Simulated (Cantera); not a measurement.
Cantera with NASA thermochemical tables; ideal gases at 1 bar, condensed phases pure. Values are per mole of reaction as written; species without (g) are pure solids or liquids, kept so even where they would boil at 1 bar.

Question: Between 775 and 1000 K, where is each reaction favourable under standard conditions?
- 3 MgF2 + S ⇌ SF6(g) + 3 Mg
- S2(g) + 6 MgF2 ⇌ 6 Mg + 2 SF6(g)

Answer: 
- 3 MgF2 + S ⇌ SF6(g) + 3 Mg: ΔG° is 2022 kJ at 775 K and 1989 kJ at 1000 K; it stays positive (K < 1). ΔH° is 2150 kJ and ΔS° 161 J/K at 1000 K.
- S2(g) + 6 MgF2 ⇌ 6 Mg + 2 SF6(g): ΔG° is 4030 kJ at 775 K and 3991 kJ at 1000 K; it stays positive (K < 1). ΔH° is 4198 kJ and ΔS° 206 J/K at 1000 K.
